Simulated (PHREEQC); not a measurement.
# Reverse-osmosis reject: an equilibrium model

A made-up water analysis in mg/L, 25 °C, pH 6.43, pe 8.8: Na 2250; K 230; Ca 701; Mg 93.8; Cl 4180; S(6) as SO4 1700; Alkalinity as HCO3 0.0331; Cd 81.5.

Valence states are taken as typed.

The numbers come from PHREEQC with the ion-association model, phreeqc.dat.

Question: Give the saturation index SI = log(IAP/K) of Gypsum (CaSO4:2H2O), Otavite (CdCO3), before anything precipitates. Which could form?

Answer: Gypsum -0.17; Otavite -2.47. All of them are undersaturated. (pH 6.43.)

A positive SI says that a solid can form, not how fast.
